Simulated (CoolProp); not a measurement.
A single-stage vapour-compression cycle with the fluid: evaporating at 268.15 K (dew point), condensing at 289.15 K (bubble point), superheat 2 K, subcooling 0 K, compressor efficiency 0.6, no pressure losses. The same conditions are run with several fluids, on thermodynamics alone (safety and materials aside).

Values from CoolProp's reference Helmholtz-energy equation of state of each fluid (R115: Lemmon 2016; R1123: Akasaka 2020; fluoroethane (R161): Wu 2012; R13: Platzer 1990; R1224YDZ: Akasaka 2023; cis-2-butene: Lemmon 2005). The equations of Platzer and Polt are older, rougher fits.

```csv
fluid,cooling COP,pressure ratio,discharge temperature (K),refrigerating effect (kJ/kg),volumetric capacity (kJ/m³)
R115,6.61,1.89,294.6,90.5,2610
R1123,6.47,1.81,305.1,147,6030
fluoroethane (R161),6.97,1.94,314.8,343,2960
R13,5.26,1.68,302.6,69.4,7800
R1224YDZ,7.09,2.41,301.7,157,469
cis-2-butene,7.16,2.21,309.3,380,703
```
